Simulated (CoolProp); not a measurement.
A single-stage vapour-compression cycle with the fluid: evaporating at 202.15 K (dew point), condensing at 228.15 K (bubble point), superheat 8 K, subcooling 8 K, compressor efficiency 0.75, no pressure losses. The same conditions are run with several fluids, on thermodynamics alone (safety and materials aside).

Values from CoolProp's reference Helmholtz-energy equation of state of each fluid (propane: Lemmon 2009; CHF3 (R23): Penoncello 2003; CH2F2 (R32): Tillner-Roth 1997; ethane: Bücker 2006; ethylene: Smukala 2000; hydrogen sulfide: Lemmon 2006).

```json
[
 {"fluid": "propane", "cooling COP": "___", "pressure ratio": "3.87", "discharge temperature (K)": "266.3", "refrigerating effect (kJ/kg)": "426", "volumetric capacity (kJ/m³)": "___"},
 {"fluid": "CHF3 (R23)", "cooling COP": "5.27", "pressure ratio": "___", "discharge temperature (K)": "275.1", "refrigerating effect (kJ/kg)": "213", "volumetric capacity (kJ/m³)": "1660"},
 {"fluid": "CH2F2 (R32)", "cooling COP": "5.19", "pressure ratio": "4.15", "discharge temperature (K)": "305.2", "refrigerating effect (kJ/kg)": "380", "volumetric capacity (kJ/m³)": "390"},
 {"fluid": "ethane", "cooling COP": "5.33", "pressure ratio": "2.75", "discharge temperature (K)": "___", "refrigerating effect (kJ/kg)": "430", "volumetric capacity (kJ/m³)": "1870"},
 {"fluid": "ethylene", "cooling COP": "5.13", "pressure ratio": "2.51", "discharge temperature (K)": "272.7", "refrigerating effect (kJ/kg)": "___", "volumetric capacity (kJ/m³)": "___"},
 {"fluid": "hydrogen sulfide", "cooling COP": "___", "pressure ratio": "3.64", "discharge temperature (K)": "314.6", "refrigerating effect (kJ/kg)": "531", "volumetric capacity (kJ/m³)": "598"}
]
```

**Question.** What belongs in the gaps?

**Answer.** 
- propane, cooling COP: 5.49
- propane, volumetric capacity (kJ/m³): 250
- CHF3 (R23), pressure ratio: 3.17
- ethane, discharge temperature (K): 267.5
- ethylene, refrigerating effect (kJ/kg): 393
- ethylene, volumetric capacity (kJ/m³): 3440
- hydrogen sulfide, cooling COP: 5.17
